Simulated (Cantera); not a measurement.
# Reactions in the system Cl-H-Li-N

Source: NASA polynomial tables (part measured, part estimated), evaluated in Cantera. Values are per mole of reaction as written; species without (g) are pure solids or liquids, kept so even where they would boil at 1 bar.

LiCl → Li + Cl(g)

| T (K) | ΔH° (kJ) | ΔS° (J/K) | ΔG° (kJ) | log10 K | condensed phases |
|---|---|---|---|---|---|
| 648 | 532.0 | 140.5 | 441.0 | -35.54 | LiCl(s), Li(l) |
| 673 | 531.9 | 140.3 | 437.4 | -33.95 | LiCl(s), Li(l) |
| 698 | 531.8 | 140.1 | 433.9 | -32.47 | LiCl(s), Li(l) |
| 723 | 531.6 | 139.9 | 430.4 | -31.10 | LiCl(s), Li(l) |
| 748 | 531.4 | 139.7 | 426.9 | -29.81 | LiCl(s), Li(l) |
| 773 | 531.3 | 139.5 | 423.5 | -28.61 | LiCl(s), Li(l) |
| 798 | 531.1 | 139.2 | 420.0 | -27.49 | LiCl(s), Li(l) |
| 823 | 530.8 | 138.9 | 416.5 | -26.43 | LiCl(s), Li(l) |
| 848 | 530.6 | 138.7 | 413.0 | -25.44 | LiCl(s), Li(l) |
| 873 | 530.4 | 138.4 | 409.6 | -24.51 | LiCl(s), Li(l) |
| 898 | 510.2 | 115.6 | 406.4 | -23.64 | LiCl(l), Li(l) |

Li3N + 3 HCl(g) → 3 LiCl(g) + N(g) + 3 H(g)

```
T (K)  ΔH° (kJ)  ΔS° (J/K)  ΔG° (kJ)  log10 K
-----  --------  ---------  --------  -------
648       983.5      519.7     646.7   -52.13
673       983.3      519.4     633.7   -49.19
698       983.0      519.0     620.8   -46.45
723       982.7      518.5     607.8   -43.91
748       982.3      518.0     594.8   -41.54
773       981.8      517.4     581.9   -39.32
798       981.3      516.8     569.0   -37.24
823       980.8      516.1     556.0   -35.29
848       980.1      515.3     543.2   -33.46
873       979.4      514.5     530.3   -31.73
898       978.7      513.7     517.4   -30.10
```

Li3N → 3 Li(g) + N(g)

```csv
T (K),ΔH° (kJ),ΔS° (J/K),ΔG° (kJ),log10 K
648,1111.3,500.3,787.1,-63.45
673,1110.6,499.2,774.6,-60.12
698,1109.8,498.1,762.2,-57.03
723,1109.0,496.9,749.7,-54.16
748,1108.1,495.7,737.3,-51.49
773,1107.2,494.5,724.9,-48.99
798,1106.2,493.2,712.6,-46.64
823,1105.1,491.9,700.3,-44.44
848,1104.0,490.6,688.0,-42.38
873,1102.8,489.2,675.7,-40.43
898,1101.6,487.8,663.5,-38.60
```
